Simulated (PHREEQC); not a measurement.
Consider water at 25 °C with 0.0072 mol MgCl2, 0.0027 mol Na2CO3 and 0.0015 mol MgSO4 per kg of water. Closed to the air; pH follows from the charge balance.

The numbers come from PHREEQC with the Pitzer model, pitzer.dat.

Precipitation was switched off in this run.

**Question.** Order these C species by the share of C that they hold, largest first: MgCO3, CO3-2, HCO3-.

**Answer.** MgCO3 (50 %), CO3-2 (33 %), HCO3- (17 %)

**Question.** Order these Mg species by the share of Mg that they hold, largest first: Mg+2, MgOH+, MgCO3.

**Answer.** Mg+2 (83 %), MgCO3 (16 %), MgOH+ (1.8 %)

The pH is 10.38 and the ionic strength 0.0295 mol/kgw. The solution is supersaturated, for example in Brucite, Magnesite (slow to form), so a real one may precipitate; this is no full list.
